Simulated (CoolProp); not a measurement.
Computed with CoolProp (reference Helmholtz-energy equation of state, Akasaka 2012).

Problem. For CF3OCH3 (HFE-143m), give the phase and the cv (kJ/(kg K)), speed of sound (m/s), Joule-Thomson coefficient (K/MPa) at 55.85 °C and 0.192 MPa; 50.95 °C and 3.85 MPa; 87.65 °C and 0.0179 MPa.

Solution. 
- 55.85 °C and 0.192 MPa: gas; cv 0.899, speed of sound 168, Joule-Thomson coefficient 17.3
- 50.95 °C and 3.85 MPa: liquid; cv 1.02, speed of sound 428, Joule-Thomson coefficient 0.120
- 87.65 °C and 0.0179 MPa: gas; cv 0.942, speed of sound 180, Joule-Thomson coefficient 12.6
